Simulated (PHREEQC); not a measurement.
Part of a PHREEQC output (ion-association model, wateq4f.dat) (species under 1e-09 mol/kgw left out):

```
Initial solution 1.

-----------------------------Solution composition------------------------------

	Elements           Molality       Moles

	F                 2.600e-01   2.600e-01

----------------------------Description of solution----------------------------

                                       pH  =   2.009      Charge balance
                                       pe  =   4.000
                        Activity of water  =   0.996
                 Ionic strength (mol/kgw)  =   1.086e-02
                       Mass of water (kg)  =   1.000e+00
                 Total alkalinity (eq/kg)  =  -2.600e-01
                       Temperature (°C)  =  80.00
                  Electrical balance (eq)  =  -1.086e-15
 Percent error, 100*(Cat-|An|)/(Cat+|An|)  =  -0.00
                               Iterations  =  10
                                  Total H  = 1.112724e+02
                                  Total O  = 5.550622e+01

----------------------------Distribution of species----------------------------

                                               Log       Log       Log    mole V
   Species          Molality    Activity  Molality  Activity     Gamma  cm³/mol

   H+              1.086e-02   9.787e-03    -1.964    -2.009    -0.045      0.00
   H2O             5.551e+01   9.957e-01     1.744    -0.002     0.000     18.54
F             2.600e-01
   HF              2.161e-01   2.166e-01    -0.665    -0.664     0.001     (0)
   H2F2            1.392e-02   1.395e-02    -1.856    -1.855     0.001     (0)
   F-              5.632e-03   4.985e-03    -2.249    -2.302    -0.053     (0)
   HF2-            5.228e-03   4.628e-03    -2.282    -2.335    -0.053     (0)

------------------------------Saturation indices-------------------------------

  Phase               SI** log IAP   log K(353 K,   1 atm)

  H2(g)           -12.02    -15.37   -3.35  H2
  H2O(g)           -0.31     -0.00    0.31  H2O
  O2(g)           -43.55    -46.66   -3.11  O2

**For a gas, SI = log10(fugacity). Fugacity = pressure * phi / 1 atm.
  For ideal gases, phi = 1.
```

**Question.** What share of the F does its main species hold, and what mean charge does dissolved F carry?

**Answer.** HF holds 83 % of the F; over all its species the charge per F is -0.04.

No solid was allowed to form. wateq4f.dat counts part of the HF as a dimer, H2F2, which phreeqc.dat doesn't know; its constant is uncertain. Constants without temperature data keep their 25 °C values here. Rows of some solids may be left out of the saturation table. The pe isn't typed and stays at its default of 4, so the indices of metals, sulfur and redox gases mean little. Solids whose constants lack an enthalpy keep their 25 °C log K in the table.
